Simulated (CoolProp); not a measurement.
The fluid at 298.15 K and 6.42 MPa flows at 7.3 m/s in a round tube of 6 mm bore and 1.5 µm roughness, fully developed (64/Re and Nu = 3.66 if laminar; Colebrook and Gnielinski if turbulent). The same conditions are run with several fluids, on thermodynamics alone (safety and materials aside).

Computed with CoolProp (reference Helmholtz-energy equation of state of each fluid (ethane: Bücker 2006; R22: Kamei 1995; R227EA: Lemmon 2016; R1234ze(E): Thol 2016; toluene: Lemmon 2006)).

| fluid | Reynolds number | Darcy friction factor | pressure drop (Pa/m) | heat-transfer coefficient (W/(m² K)) | mass flow (kg/h) |
|---|---|---|---|---|---|
| ethane | 338000 | 0.0164 | 26100 | 15100 | 266 |
| R22 | 380000 | 0.0162 | 88000 | 16600 | (withheld) |
| R227EA | 228000 | 0.0171 | 109000 | 12000 | 1060 |
| R1234ze(E) | 247000 | 0.0170 | 89800 | (withheld) | 885 |
| toluene | 65200 | 0.0207 | 79700 | (withheld) | 644 |

### Question
Complete the blanks.

### Answer

- R22, mass flow (kg/h): 907
- R1234ze(E), heat-transfer coefficient (W/(m² K)): 13800
- toluene, heat-transfer coefficient (W/(m² K)): 9700

Transport values come from each fluid's own correlations; those of R22, R227EA, R1234ze(E) are estimates that may be off by 10 % or more.
